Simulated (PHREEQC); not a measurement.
Part of a PHREEQC output (ion-association model, wateq4f.dat) (species under 1e-09 mol/kgw left out):

```
Initial solution 1.

-----------------------------Solution composition------------------------------

	Elements           Molality       Moles

	Ag                2.200e-03   2.200e-03
	Cl                6.600e-02   6.600e-02
	F                 2.200e-03   2.200e-03
	Fe(3)             2.200e-02   2.200e-02

----------------------------Description of solution----------------------------

                                       pH  =   2.071      Charge balance
                                       pe  =   4.000
                        Activity of water  =   0.999
                 Ionic strength (mol/kgw)  =   9.970e-02
                       Mass of water (kg)  =   1.000e+00
                 Total alkalinity (eq/kg)  =  -4.400e-02
                       Temperature (°C)  =  45.00
                  Electrical balance (eq)  =  -2.930e-14
 Percent error, 100*(Cat-|An|)/(Cat+|An|)  =  -0.00
                               Iterations  =  13
                                  Total H  = 1.110332e+02
                                  Total O  = 5.551658e+01

----------------------------Distribution of species----------------------------

                                               Log       Log       Log    mole V
   Species          Molality    Activity  Molality  Activity     Gamma  cm³/mol

   H+              1.035e-02   8.492e-03    -1.985    -2.071    -0.086      0.00
   H2O             5.551e+01   9.985e-01     1.744    -0.001     0.000     18.19
Ag            2.200e-03
   AgCl2-          1.582e-03   1.225e-03    -2.801    -2.912    -0.111     (0)
   AgCl            3.214e-04   3.289e-04    -3.493    -3.483     0.010     (0)
   AgCl3-2         2.305e-04   8.278e-05    -3.637    -4.082    -0.445     (0)
   AgCl4-3         5.850e-05   5.842e-06    -4.233    -5.233    -1.001     (0)
   Ag+             7.130e-06   5.519e-06    -5.147    -5.258    -0.111     (0)
Cl            6.600e-02
   Cl-             5.616e-02   4.253e-02    -1.251    -1.371    -0.121     (0)
   FeCl+2          4.936e-03   1.798e-03    -2.307    -2.745    -0.439     (0)
   AgCl2-          1.582e-03   1.225e-03    -2.801    -2.912    -0.111     (0)
   AgCl            3.214e-04   3.289e-04    -3.493    -3.483     0.010     (0)
   FeCl2+          2.435e-04   1.885e-04    -3.613    -3.725    -0.111     (0)
   AgCl3-2         2.305e-04   8.278e-05    -3.637    -4.082    -0.445     (0)
   AgCl4-3         5.850e-05   5.842e-06    -4.233    -5.233    -1.001     (0)
   FeCl3           7.835e-07   8.017e-07    -6.106    -6.096     0.010     (0)
F             2.200e-03
   FeF+2           2.143e-03   7.804e-04    -2.669    -3.108    -0.439     (0)
   FeF2+           2.392e-05   1.858e-05    -4.621    -4.731    -0.110     (0)
   HF              8.658e-06   8.859e-06    -5.063    -5.053     0.010     (0)
   F-              6.342e-07   4.785e-07    -6.198    -6.320    -0.122     (0)
   FeF3            1.468e-08   1.502e-08    -7.833    -7.823     0.010     (0)
Fe(3)         2.200e-02
   FeCl+2          4.936e-03   1.798e-03    -2.307    -2.745    -0.439     (0)
   FeOH+2          4.855e-03   1.768e-03    -2.314    -2.752    -0.439     (0)
   Fe+3            4.593e-03   7.727e-04    -2.338    -3.112    -0.774     (0)
   Fe2(OH)2+4      2.331e-03   3.879e-05    -2.632    -4.411    -1.779     (0)
   FeF+2           2.143e-03   7.804e-04    -2.669    -3.108    -0.439     (0)
   FeCl2+          2.435e-04   1.885e-04    -3.613    -3.725    -0.111     (0)
   Fe(OH)2+        1.792e-04   1.402e-04    -3.747    -3.853    -0.107     (0)
   Fe3(OH)4+5      1.212e-04   2.015e-07    -3.916    -6.696    -2.779     (0)
   FeF2+           2.392e-05   1.858e-05    -4.621    -4.731    -0.110     (0)
   FeCl3           7.835e-07   8.017e-07    -6.106    -6.096     0.010     (0)
   FeF3            1.468e-08   1.502e-08    -7.833    -7.823     0.010     (0)
   Fe(OH)3         4.696e-09   4.805e-09    -8.328    -8.318     0.010     (0)

------------------------------Saturation indices-------------------------------

  Phase               SI** log IAP   log K(318 K,   1 atm)

  Ag2O            -18.47     -6.37   12.10  Ag2O
  AgF:4H2O        -12.33    -11.58    0.75  AgF:4H2O
  AgMetal           3.09     -9.26  -12.35  Ag
  Cerargyrite       2.40     -6.63   -9.03  AgCl
  Fe(OH)2.7Cl.3     5.11      2.07   -3.04  Fe(OH)2.7Cl0.3
  Fe(OH)3(a)       -1.79      3.10    4.89  Fe(OH)3
  Goethite          4.77      3.10   -1.67  FeOOH
  H2(g)           -12.14    -15.37   -3.23  H2
  H2O(g)           -1.03     -0.00    1.03  H2O
  Hematite         11.63      6.20   -5.43  Fe2O3
  Maghemite        -0.19      6.20    6.39  Fe2O3
  O2(g)           -52.58    -55.59   -3.01  O2

**For a gas, SI = log10(fugacity). Fugacity = pressure * phi / 1 atm.
  For ideal gases, phi = 1.
```

What share of the F does its main species hold, and what mean charge does dissolved F carry?

FeF+2 holds 97 % of the F; over all its species the charge per F is 1.96.

This is a speciation only: nothing precipitates in the calculation. The solution is supersaturated, for example in Cerargyrite, Hematite (slow to form), so a real one may precipitate; this is no full list. Species that the database lacks are ignored. At this temperature some constants are extrapolated from 25 °C, and those without enthalpy data are left unchanged. Fluoro complexes past AlF4- and FeF3 are missing from the database. Rows of some solids may be left out of the saturation table. The pe isn't typed and stays at its default of 4, so the indices of metals, sulfur and redox gases mean little. Solids whose constants lack an enthalpy keep their 25 °C log K in the table.
